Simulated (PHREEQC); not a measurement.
PHREEQC input (ion-association model, phreeqc.dat):

```
SOLUTION 1
  temp 25
  units mol/kgw
  pH 7 charge
  Cl 0.48
  Li 0.48
END
```

Output (species under 1e-12 mol/kgw left out):

```
Initial solution 1.

-----------------------------Solution composition------------------------------

	Elements           Molality       Moles

	Cl                4.800e-01   4.800e-01
	Li                4.800e-01   4.800e-01

----------------------------Description of solution----------------------------

                                       pH  =   6.961      Charge balance
                                       pe  =   4.000
    Specific Conductance (µS/cm,  25°C)  = 39424
                        Density (g/cm³)  =   1.00871
                               Volume (L)  =   1.01154
                        Activity of water  =   0.984
                 Ionic strength (mol/kgw)  =   4.800e-01
                       Mass of water (kg)  =   1.000e+00
                 Total alkalinity (eq/kg)  =  -3.093e-18
                       Temperature (°C)  =  25.00
                  Electrical balance (eq)  =   1.107e-12
 Percent error, 100*(Cat-|An|)/(Cat+|An|)  =   0.00
                               Iterations  =   4
                                  Total H  = 1.110124e+02
                                  Total O  = 5.550622e+01

----------------------------Distribution of species----------------------------

                                               Log       Log       Log    mole V
   Species          Molality    Activity  Molality  Activity     Gamma  cm³/mol

   H+              1.430e-07   1.095e-07    -6.845    -6.961    -0.116      0.00
   OH-             1.430e-07   9.092e-08    -6.845    -7.041    -0.197     -2.96
   H2O             5.551e+01   9.837e-01     1.744    -0.007     0.000     18.07
Cl            4.800e-01
   Cl-             4.800e-01   3.133e-01    -0.319    -0.504    -0.185     18.68
Li            4.800e-01
   Li+             4.800e-01   3.403e-01    -0.319    -0.468    -0.149     -0.81

------------------------------Saturation indices-------------------------------

  Phase               SI** log IAP   log K(298 K,   1 atm)

  H2(g)           -21.97    -25.07   -3.10  H2
  H2O(g)           -1.51     -0.01    1.50  H2O
  O2(g)           -39.36    -42.25   -2.89  O2

**For a gas, SI = log10(fugacity). Fugacity = pressure * phi / 1 atm.
  For ideal gases, phi = 1.
```

Precipitation was switched off in this run. Rows of some solids may be left out of the saturation table. The pe isn't typed and stays at its default of 4, so the indices of metals, sulfur and redox gases mean little.
